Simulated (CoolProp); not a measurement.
A single-stage vapour-compression cycle with the fluid: evaporating at 274.15 K (dew point), condensing at 308.15 K (bubble point), superheat 8 K, subcooling 2 K, compressor efficiency 0.85, no pressure losses. The same conditions are run with several fluids, on thermodynamics alone (safety and materials aside).

Model: reference Helmholtz-energy equation of state of each fluid (R236FA: Pan 2012; R1234ze(E): Thol 2016; the fluoroketone C6F12O (FK-5-1-12): McLinden 2015; carbonyl sulfide: Lemmon 2006; R1132(E): Akasaka 2024; chlorine: Thol 2021), in CoolProp.

```json
[
 {"fluid": "R236FA", "cooling COP": "5.91", "pressure ratio": "3.34", "discharge temperature (K)": "313.3", "refrigerating effect (kJ/kg)": "125", "volumetric capacity (kJ/m³)": "955"},
 {"fluid": "R1234ze(E)", "cooling COP": "5.88", "pressure ratio": "2.97", "discharge temperature (K)": "318.1", "refrigerating effect (kJ/kg)": "147", "volumetric capacity (kJ/m³)": "1720"},
 {"fluid": "the fluoroketone C6F12O (FK-5-1-12)", "cooling COP": "5.58", "pressure ratio": "4.61", "discharge temperature (K)": "308.2", "refrigerating effect (kJ/kg)": "73.0", "volumetric capacity (kJ/m³)": "131"},
 {"fluid": "carbonyl sulfide", "cooling COP": "5.83", "pressure ratio": "2.43", "discharge temperature (K)": "348.4", "refrigerating effect (kJ/kg)": "233", "volumetric capacity (kJ/m³)": "4410"},
 {"fluid": "R1132(E)", "cooling COP": "5.53", "pressure ratio": "2.53", "discharge temperature (K)": "333.4", "refrigerating effect (kJ/kg)": "200", "volumetric capacity (kJ/m³)": "5270"},
 {"fluid": "chlorine", "cooling COP": "5.93", "pressure ratio": "2.65", "discharge temperature (K)": "370.5", "refrigerating effect (kJ/kg)": "238", "volumetric capacity (kJ/m³)": "2910"}
]
```

The compression ends wet for: the fluoroketone C6F12O (FK-5-1-12).
